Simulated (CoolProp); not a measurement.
A single-stage vapour-compression cycle with the fluid: evaporating at 200.15 K (dew point), condensing at 249.15 K (bubble point), superheat 8 K, subcooling 0 K, compressor efficiency 0.6, no pressure losses. The same conditions are run with several fluids, on thermodynamics alone (safety and materials aside).

Values from CoolProp's reference Helmholtz-energy equation of state of each fluid (R22: Kamei 1995; R13: Platzer 1990; C2F6 (R116): Lemmon 2006; R115: Lemmon 2016; CHF3 (R23): Penoncello 2003). The equations of Platzer and Polt are older, rougher fits.

Rank R22, R13, C2F6 (R116), R115, CHF3 (R23) by cooling COP, highest first.

R22 (1.98), R115 (1.94), R13 (1.85), CHF3 (R23) (1.84), C2F6 (R116) (1.70)

```json
[
 {"fluid": "R22", "pressure ratio": "12.5", "discharge temperature (K)": "371.4", "refrigerating effect (kJ/kg)": "204", "volumetric capacity (kJ/m³)": "173"},
 {"fluid": "R13", "pressure ratio": "6.52", "discharge temperature (K)": "309.4", "refrigerating effect (kJ/kg)": "102", "volumetric capacity (kJ/m³)": "1010"},
 {"fluid": "C2F6 (R116)", "pressure ratio": "7.00", "discharge temperature (K)": "276.7", "refrigerating effect (kJ/kg)": "68.9", "volumetric capacity (kJ/m³)": "762"},
 {"fluid": "R115", "pressure ratio": "11.5", "discharge temperature (K)": "288.1", "refrigerating effect (kJ/kg)": "96.8", "volumetric capacity (kJ/m³)": "144"},
 {"fluid": "CHF3 (R23)", "pressure ratio": "7.40", "discharge temperature (K)": "346.9", "refrigerating effect (kJ/kg)": "172", "volumetric capacity (kJ/m³)": "1210"}
]
```
